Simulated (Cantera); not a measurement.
Charge: 1 mol SiO2, a varied amount of CO, 3.5 mol H2, held at 0.980 bar.

Equilibrium computed with Cantera from the NASA thermochemical tables; the gas is ideal and each condensed phase is pure. Candidate condensed phases: C, C6H6, C7H8, C8H18, H2O, Si, SiC, SiO2; 123 gas species. The tables hold silica as quartz up to 1696 K and as liquid above; real silica turns to tridymite and cristobalite and melts near 1996 K. The numbers say what is thermodynamically allowed, not how fast it happens.

Stable condensed phases, one row left out:

```
T in K \ n(CO) in mol
         0.93  1.2  1.5    2  2.5  3.3  4.2  5.4  6.9
   1648     A    A    A    A    A    A    A    A    A
   1598     A    A    A    A    A    A    A    A    B
   1548     A    A    A    A    A    A    A    B    B
   1448     A    A    A    A    A    A    B    B    B
   1398     A    A    A    A    A    B    B    B    B
   1348     A    A    A    A    A    B    B    B    B
   1298     A    A    A    A    B    B    B    B    B
   1248     A    A    A    B    B    B    B    B    B
   1198     A    A    A    B    B    B    B    B    B
   1148     A    A    B    B    B    B    B    B    B
   1098     A    B    B    B    B    B    B    B    B
   1048     B    B    B    B    B    B    B    B    B
```

A: SiO2; B: C + SiO2.

Question: Give the row for 1498 K.

Answer: 0.93: SiO2; 1.2: SiO2; 1.5: SiO2; 2: SiO2; 2.5: SiO2; 3.3: SiO2; 4.2: C + SiO2; 5.4: C + SiO2; 6.9: C + SiO2.
